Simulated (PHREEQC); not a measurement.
PHREEQC input (ion-association model, wateq4f.dat):

```
SOLUTION 1
  temp 10
  units mmol/kgw
  pH 7 charge
  Cl 44.6
  Ca 21
  Zn 1.3
  N(5) 6
  Ba 3
END
```

Output (species under 1e-10 mol/kgw left out):

```
Initial solution 1.

-----------------------------Solution composition------------------------------

	Elements           Molality       Moles

	Ba                3.000e-03   3.000e-03
	Ca                2.100e-02   2.100e-02
	Cl                4.460e-02   4.460e-02
	N(5)              6.000e-03   6.000e-03
	Zn                1.300e-03   1.300e-03

----------------------------Description of solution----------------------------

                                       pH  =   6.064      Charge balance
                                       pe  =   4.000
                        Activity of water  =   0.999
                 Ionic strength (mol/kgw)  =   7.583e-02
                       Mass of water (kg)  =   1.000e+00
                 Total alkalinity (eq/kg)  =   8.907e-16
                       Temperature (°C)  =  10.00
                  Electrical balance (eq)  =   1.803e-14
 Percent error, 100*(Cat-|An|)/(Cat+|An|)  =   0.00
                               Iterations  =   5
                                  Total H  = 1.110124e+02
                                  Total O  = 5.552422e+01

----------------------------Distribution of species----------------------------

                                               Log       Log       Log    mole V
   Species          Molality    Activity  Molality  Activity     Gamma  cm³/mol

   H+              1.028e-06   8.631e-07    -5.988    -6.064    -0.076      0.00
   OH-             4.304e-09   3.385e-09    -8.366    -8.470    -0.104     (0)
   H2O             5.551e+01   9.987e-01     1.744    -0.001     0.000     18.02
Ba            3.000e-03
   Ba+2            3.000e-03   1.255e-03    -2.523    -2.901    -0.378     (0)
Ca            2.100e-02
   Ca+2            2.100e-02   9.042e-03    -1.678    -2.044    -0.366     (0)
   CaOH+           2.132e-09   1.736e-09    -8.671    -8.760    -0.089     (0)
Cl            4.460e-02
   Cl-             4.456e-02   3.514e-02    -1.351    -1.454    -0.103     (0)
   ZnCl+           3.311e-05   2.624e-05    -4.480    -4.581    -0.101     (0)
   ZnCl2           8.906e-07   9.063e-07    -6.050    -6.043     0.008     (0)
   ZnOHCl          7.368e-07   7.497e-07    -6.133    -6.125     0.008     (0)
   ZnCl3-          4.100e-08   3.250e-08    -7.387    -7.488    -0.101     (0)
   ZnCl4-2         1.207e-09   5.051e-10    -8.918    -9.297    -0.378     (0)
N(5)          6.000e-03
   NO3-            6.000e-03   4.679e-03    -2.222    -2.330    -0.108     (0)
Zn            1.300e-03
   Zn+2            1.265e-03   5.568e-04    -2.898    -3.254    -0.356     (0)
   ZnCl+           3.311e-05   2.624e-05    -4.480    -4.581    -0.101     (0)
   ZnCl2           8.906e-07   9.063e-07    -6.050    -6.043     0.008     (0)
   ZnOHCl          7.368e-07   7.497e-07    -6.133    -6.125     0.008     (0)
   ZnOH+           2.660e-07   2.132e-07    -6.575    -6.671    -0.096     (0)
   ZnCl3-          4.100e-08   3.250e-08    -7.387    -7.488    -0.101     (0)
   Zn(OH)2         9.223e-09   9.386e-09    -8.035    -8.028     0.008     (0)
   ZnCl4-2         1.207e-09   5.051e-10    -8.918    -9.297    -0.378     (0)

------------------------------Saturation indices-------------------------------

  Phase               SI** log IAP   log K(283 K,   1 atm)

  H2(g)           -20.13    -23.21   -3.08  H2
  H2O(g)           -1.92     -0.00    1.92  H2O
  O2(g)           -48.29    -51.06   -2.77  O2
  Portlandite     -13.92     10.08   24.00  Ca(OH)2
  Zincite(c)       -3.12      8.87   11.99  ZnO
  Zn(NO3)2:6H2O   -11.14     -7.92    3.23  Zn(NO3)2:6H2O
  Zn(OH)2-a        -3.58      8.87   12.45  Zn(OH)2
  Zn(OH)2-b        -2.88      8.87   11.75  Zn(OH)2
  Zn(OH)2-c        -3.33      8.87   12.20  Zn(OH)2
  Zn(OH)2-e        -2.63      8.87   11.50  Zn(OH)2
  Zn(OH)2-g        -2.84      8.87   11.71  Zn(OH)2
  Zn2(OH)3Cl       -4.97     10.23   15.20  Zn2(OH)3Cl
  Zn5(OH)8Cl2      -9.17     29.33   38.50  Zn5(OH)8Cl2
  ZnCl2           -13.87     -6.16    7.71  ZnCl2
  ZnMetal         -38.44    -11.25   27.19  Zn
  ZnO(a)           -2.44      8.87   11.31  ZnO

**For a gas, SI = log10(fugacity). Fugacity = pressure * phi / 1 atm.
  For ideal gases, phi = 1.
```

No solid was allowed to form. At this temperature some constants are extrapolated from 25 °C, and those without enthalpy data are left unchanged. Rows of some solids may be left out of the saturation table. The pe isn't typed and stays at its default of 4, so the indices of metals, sulfur and redox gases mean little. Solids whose constants lack an enthalpy keep their 25 °C log K in the table.
